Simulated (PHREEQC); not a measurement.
PHREEQC input (ion-association model, phreeqc.dat):

```
SOLUTION 1
  temp 20
  units mol/kgw
  pH 7 charge
  Si 0.092
  F 0.552
  N(-3) 0.184
  S(6) 0.0033
END
```

Output (species under 1e-12 mol/kgw left out):

```
Initial solution 1.

-----------------------------Solution composition------------------------------

	Elements           Molality       Moles

	F                 5.520e-01   5.520e-01
	N(-3)             1.840e-01   1.840e-01
	S(6)              3.300e-03   3.300e-03
	Si                9.200e-02   9.200e-02

----------------------------Description of solution----------------------------

                                       pH  =   2.342      Charge balance
                                       pe  =   4.000
    Specific Conductance (µS/cm,  20°C)  = 10807
                        Density (g/cm³)  =   1.00740
                               Volume (L)  =   1.00929
                        Activity of water  =   0.995
                 Ionic strength (mol/kgw)  =   2.820e-01
                       Mass of water (kg)  =   1.000e+00
                 Total alkalinity (eq/kg)  =  -3.746e-01
                       Temperature (°C)  =  20.00
                  Electrical balance (eq)  =  -1.491e-10
 Percent error, 100*(Cat-|An|)/(Cat+|An|)  =  -0.00
                               Iterations  =   9
                                  Total H  = 1.117605e+02
                                  Total O  = 5.552217e+01

----------------------------Distribution of species----------------------------

                                               Log       Log       Log    mole V
   Species          Molality    Activity  Molality  Activity     Gamma  cm³/mol

   H+              5.784e-03   4.545e-03    -2.238    -2.342    -0.105      0.00
   OH-             2.201e-12   1.499e-12   -11.657   -11.824    -0.167     -3.57
   H2O             5.551e+01   9.951e-01     1.744    -0.002     0.000     18.05
F             5.520e-01
   SiF6-2          9.131e-02   2.433e-02    -1.039    -1.614    -0.574     44.03
   HF              3.284e-03   3.504e-03    -2.484    -2.455     0.028     12.26
   F-              8.253e-04   5.619e-04    -3.083    -3.250    -0.167     -0.94
   HF2-            9.833e-06   7.245e-06    -5.007    -5.140    -0.133     22.26
N(-3)         1.840e-01
   NH4+            1.829e-01   1.189e-01    -0.738    -0.925    -0.187     18.13
   NH4SO4-         1.060e-03   7.812e-04    -2.975    -3.107    -0.133     37.33
   NH3             9.751e-09   1.041e-08    -8.011    -7.983     0.028     24.19
S(6)          3.300e-03
   SO4-2           1.965e-03   5.100e-04    -2.707    -3.292    -0.586     15.60
   NH4SO4-         1.060e-03   7.812e-04    -2.975    -3.107    -0.133     37.33
   HSO4-           2.749e-04   2.026e-04    -3.561    -3.693    -0.133     40.34
Si            9.200e-02
   SiF6-2          9.131e-02   2.433e-02    -1.039    -1.614    -0.574     44.03
   H4SiO4          6.881e-04   7.343e-04    -3.162    -3.134     0.028     52.53
   H3SiO4-         2.866e-11   1.990e-11   -10.543   -10.701    -0.158     28.28

------------------------------Saturation indices-------------------------------

  Phase               SI** log IAP   log K(293 K,   1 atm)

  Chalcedony        0.48     -3.13   -3.61  SiO2
  H2(g)           -12.72    -15.81   -3.09  H2
  H2O(g)           -1.64     -0.00    1.63  H2O
  NH3(g)           -9.89     -7.98    1.90  NH3
  O2(g)           -59.55    -62.40   -2.85  O2
  Quartz            0.93     -3.13   -4.06  SiO2
  SiO2(a)          -0.38     -3.13   -2.75  SiO2

**For a gas, SI = log10(fugacity). Fugacity = pressure * phi / 1 atm.
  For ideal gases, phi = 1.
```

Precipitation was switched off in this run. Saturation is exceeded, for instance for Quartz (slow to form), Chalcedony (slow to form); the values hold only as long as no solid forms. SiF6-2 is the database's only silicon fluoride. Rows of some solids may be left out of the saturation table. The pe isn't typed and stays at its default of 4, so the indices of metals, sulfur and redox gases mean little. The printed conductance leaves out ions that have no diffusion coefficient in the database.
